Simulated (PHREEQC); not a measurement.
0.47 g of hydrous ferric oxide (600 m²/g; 0.2 weak and 0.005 strong sites per Fe, Dzombak-Morel constants, diffuse double layer) in 1 kg of water with 0.1 mol/kgw of an inert sodium salt and 0.015 mmol/kgw NiCl2, 0.0018 mmol/kgw CuSO4 and 0.87 mmol/kgw MgCl2, at 25 °C; the pH is set by adding NaOH or the inert anion's acid. O2 is buffered at 0.21 atm. No CO2 enters from the air. Precipitation was switched off in this run.

Base run: PHREEQC, ion-association model, wateq4f.dat. Each further column changes one thing. The table gives Ni sorbed (%).

```tsv
pH	base	no electrostatic term (-no_edl)	background salt from 0.1 to 0.01 mol/kgw	oxide from 0.47 to 2.3 g/kgw	0.00071 mol/kgw BaCl2 added
3	0.0	0.0	0.0	0.0	0.0
3.67	0.0	0.0	0.0	0.0	0.0
4.33	0.0	0.1	0.0	0.2	0.0
5	0.7	1.2	0.7	3.4	0.7
5.67	9.0	18.4	9.2	33.7	8.9
6.33	51.3	74.8	53.7	87.1	49.5
7.67	99.2	99.7	99.4	99.9	97.3
8.33	99.8	99.9	99.9	100.0	99.3
9	99.9	100.0	99.9	100.0	99.7
9.67	99.9	100.0	99.9	100.0	99.8
10.33	99.3	99.7	98.9	100.0	98.9
11	85.0	92.3	80.3	100.0	82.9
```

In at least one series the solution becomes supersaturated in solids that the run did not let form, among them Brucite, Tenorite, Ni(OH)2. The database's constant for dissolved Cu(OH)2 is higher than later reviews accept. The oxide is taken as insoluble; below pH 4 it would dissolve.
